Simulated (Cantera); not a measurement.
Input: 1 mol Ti, 1.1 mol N2, 460 mol H2, 4 mol NH3, at 2075 K and 16.5 Torr.

These are equilibrium values from Cantera (NASA tables, ideal gas, pure condensed phases), not measurements of a reactor. Candidate condensed phases: Ti, TiN; 10 gas species. TiN: taken at fixed stoichiometry. Rates play no part.

Base state: H2 0.977, H 0.0177, N2 0.00551, Ti 2.91e-5 (mole fractions); condensed: TiN(s).

### Question
What changes in the equilibrium state with this change: temperature from 2075 K to 1523 K?

### Answer
```tsv
species	before	after
H2	0.977	0.994
N2	0.00551	0.00555
H	0.0177	0.000155
Ti	2.91e-5	<1e-9
TiN(s), mol	0.986	1.00
```

### Question
What changes in the equilibrium state with this change: pressure from 16.5 Torr to 10.0 Torr?

### Answer
```csv
species,before,after
H2,0.977,0.972
H,0.0177,0.0227
N2,0.00551,0.00552
Ti,2.91e-5,6.16e-5
"TiN(s), mol",0.986,0.971
```
